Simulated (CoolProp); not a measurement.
The fluid at 187.99 K and 6.52 MPa flows at 1.6 m/s in a round tube of 1 mm bore and 15 µm roughness, fully developed (64/Re and Nu = 3.66 if laminar; Colebrook and Gnielinski if turbulent). The same conditions are run with several fluids, on thermodynamics alone (safety and materials aside).

Computed with CoolProp (reference Helmholtz-energy equation of state of each fluid (ethanol: Schroeder 2014; n-pentane: Thol 2019; CHF3 (R23): Penoncello 2003; C2F6 (R116): Lemmon 2006)).

### Question
Rank ethanol, n-pentane, CHF3 (R23), C2F6 (R116) by Reynolds number, highest first.

### Answer
CHF3 (R23) (6910), C2F6 (R116) (4860), n-pentane (2050), ethanol (58.5)

```
fluid        Darcy friction factor  pressure drop (Pa/m)  heat-transfer coefficient (W/(m² K))  mass flow (kg/h)
-----------  ---------------------  --------------------  ------------------------------------  ----------------
ethanol                       1.09               1240000                                   746              4.00
n-pentane                   0.0312                 29000                                   567              3.29
CHF3 (R23)                  0.0496                 93500                                  7410              6.66
C2F6 (R116)                 0.0517                110000                                  3680              7.52
```

Transport values come from each fluid's own correlations; those of n-pentane, C2F6 (R116) are estimates that may be off by 10 % or more.
